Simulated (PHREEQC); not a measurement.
Predominance of Cu at 25 °C: total Cu 0.003 mol/kgw, in an inert sodium salt; pH is set by adding NaOH or an inert acid, and the ionic strength runs from 0.022 to 0.55 mol/kgw over the map. No CO2 enters from the air. The second axis is log10 of total S(6) in mol/kgw; Cu is present as Cu(2), under 0.21 atm of O2. The run lets Tenorite, Brochantite, Antlerite, Chalcanthite precipitate or redissolve, and no other solid.  Each point names the form that holds most of the Cu.

Equilibrium calculation in PHREEQC: ion-association model, wateq4f.dat.

```
log total S(6) | pH from 1 to 9 in steps of 0.67
  -0.9 | A A A A A A A C C B B B B
 -1.23 | A A A A A A A C C B B B B
 -1.57 | A A A A A A A C C B B B B
  -1.9 | A A A A A A A C C B B B B
 -2.23 | A A A A A A A C B B B B B
 -2.57 | A A A A A A A C B B B B B
  -2.9 | A A A A A A A C B B B B B
 -3.23 | A A A A A A A B B B B B B
 -3.57 | A A A A A A A B B B B B B
  -3.9 | A A A A A A A B B B B B B
 -4.23 | A A A A A A A B B B B B B
 -4.57 | A A A A A A A B B B B B B
  -4.9 | A A A A A A A B B B B B B
```

Key: A = Cu+2, B = Tenorite (solid), C = Brochantite (solid).

Phases and species missing from the database can't appear, and slow reactions may keep a real system off this map.
